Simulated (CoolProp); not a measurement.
The fluid at 542.81 K and 0.698 MPa is throttled through a valve to 0.352 MPa with no heat exchange. The same conditions are run with several fluids, on thermodynamics alone (safety and materials aside).

Values from CoolProp's reference Helmholtz-energy equation of state of each fluid (n-dodecane: Lemmon 2004; tetradecamethylhexasiloxane (MD4M): Thol 2019; dodecamethylpentasiloxane (MD3M): Thol 2019; decamethyltetrasiloxane (MD2M): Thol 2017; decamethylcyclopentasiloxane (D5): Thol 2019).

| fluid | temperature change (K) | final phase | final density (kg/m³) |
|---|---|---|---|
| n-dodecane | -0.0 | liquid | ___ |
| tetradecamethylhexasiloxane (MD4M) | -0.0 | liquid | ___ |
| dodecamethylpentasiloxane (MD3M) | -0.1 | liquid | ___ |
| decamethyltetrasiloxane (MD2M) | -15.8 | ___ | ___ |
| decamethylcyclopentasiloxane (D5) | -0.1 | liquid | ___ |

### Question
Fill in the missing entries.

### Answer

- n-dodecane, final density (kg/m³): 540
- tetradecamethylhexasiloxane (MD4M), final density (kg/m³): 627
- dodecamethylpentasiloxane (MD3M), final density (kg/m³): 600
- decamethyltetrasiloxane (MD2M), final phase: two-phase, vapour fraction 0.343
- decamethyltetrasiloxane (MD2M), final density (kg/m³): 81.5
- decamethylcyclopentasiloxane (D5), final density (kg/m³): 654
